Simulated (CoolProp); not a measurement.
The fluid at 139.5 K and 0.213 MPa flows at 20 m/s in a round tube of 100 mm bore and 45 µm roughness, fully developed (64/Re and Nu = 3.66 if laminar; Colebrook and Gnielinski if turbulent). The same conditions are run with several fluids, on thermodynamics alone (safety and materials aside).

Computed with CoolProp (reference Helmholtz-energy equation of state of each fluid (R1234yf: Lemmon 2022; R124: de Vries 1995; ethane: Bücker 2006; C3F8 (R218): Lemmon 2006)).

| fluid | Reynolds number | Darcy friction factor | pressure drop (Pa/m) | heat-transfer coefficient (W/(m² K)) | mass flow (kg/h) |
|---|---|---|---|---|---|
| R1234yf | ___ | 0.0170 | 52000 | 10900 | 866000 |
| R124 | 405000 | 0.0176 | 63300 | 7110 | ___ |
| ethane | 3700000 | ___ | 19700 | 32300 | 338000 |
| C3F8 (R218) | 691000 | 0.0171 | 66900 | 7590 | 1110000 |

**Question.** Complete the blanks.

**Answer.** 
- R1234yf, Reynolds number: 823000
- R124, mass flow (kg/h): 1020000
- ethane, Darcy friction factor: 0.0165

Transport values come from each fluid's own correlations; those of R1234yf, R124, C3F8 (R218) are estimates that may be off by 10 % or more.
